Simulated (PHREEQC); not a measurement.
Part of a PHREEQC output (ion-association model, phreeqc.dat) (species under 1e-09 mol/kgw left out):

```
Initial solution 1.

-----------------------------Solution composition------------------------------

	Elements           Molality       Moles

	C(4)              5.700e-03   5.700e-03
	Cl                9.700e-03   9.700e-03
	K                 9.700e-03   9.700e-03
	Na                5.700e-03   5.700e-03

----------------------------Description of solution----------------------------

                                       pH  =   8.060      Charge balance
                                       pe  =   4.000
    Specific Conductance (µS/cm,  50°C)  = 2966
                        Density (g/cm³)  =   0.98881
                               Volume (L)  =   1.01253
                        Activity of water  =   0.999
                 Ionic strength (mol/kgw)  =   1.544e-02
                       Mass of water (kg)  =   1.000e+00
                 Total alkalinity (eq/kg)  =   5.700e-03
                       Total CO2 (mol/kg)  =   5.700e-03
                       Temperature (°C)  =  50.00
                  Electrical balance (eq)  =   2.402e-11
 Percent error, 100*(Cat-|An|)/(Cat+|An|)  =   0.00
                               Iterations  =   7
                                  Total H  = 1.110180e+02
                                  Total O  = 5.552324e+01

----------------------------Distribution of species----------------------------

                                               Log       Log       Log    mole V
   Species          Molality    Activity  Molality  Activity     Gamma  cm³/mol

   OH-             7.184e-06   6.286e-06    -5.144    -5.202    -0.058     -3.67
   H+              9.730e-09   8.704e-09    -8.012    -8.060    -0.048      0.00
   H2O             5.551e+01   9.995e-01     1.744    -0.000     0.000     18.23
C(4)          5.700e-03
   HCO3-           5.532e-03   4.881e-03    -2.257    -2.311    -0.054     25.84
   CO2             8.180e-05   8.209e-05    -4.087    -4.086     0.002     35.66
   CO3-2           6.189e-05   3.754e-05    -4.208    -4.426    -0.217     -4.87
   NaCO3-          1.273e-05   1.117e-05    -4.895    -4.952    -0.057      0.19
   NaHCO3          1.199e-05   1.203e-05    -4.921    -4.920     0.002      1.80
Cl            9.700e-03
   Cl-             9.700e-03   8.497e-03    -2.013    -2.071    -0.057     18.34
K             9.700e-03
   K+              9.700e-03   8.491e-03    -2.013    -2.071    -0.058      9.68
Na            5.700e-03
   Na+             5.675e-03   4.994e-03    -2.246    -2.302    -0.056     -0.40
   NaCO3-          1.273e-05   1.117e-05    -4.895    -4.952    -0.057      0.19
   NaHCO3          1.199e-05   1.203e-05    -4.921    -4.920     0.002      1.80

------------------------------Saturation indices-------------------------------

  Phase               SI** log IAP   log K(323 K,   1 atm)

  CO2(g)           -2.37     -4.09   -1.71  CO2
  H2(g)           -24.23    -27.37   -3.14  H2
  H2O(g)           -0.92     -0.00    0.92  H2O
  Halite           -5.96     -4.37    1.59  NaCl
  O2(g)           -27.17    -30.20   -3.03  O2
  Sylvite          -5.16     -4.14    1.02  KCl

**For a gas, SI = log10(fugacity). Fugacity = pressure * phi / 1 atm.
  For ideal gases, phi = 1.
```

Q: What share of the C does its main species hold, and what mean charge does dissolved C carry?

A: HCO3- holds 97 % of the C; over all its species the charge per C is -0.99.

Precipitation was switched off in this run. Away from 25 °C the constants follow the database's enthalpies or fits; those with neither stay at their 25 °C values. Rows of some solids may be left out of the saturation table. The pe isn't typed and stays at its default of 4, so the indices of metals, sulfur and redox gases mean little. Solids whose constants lack an enthalpy keep their 25 °C log K in the table.
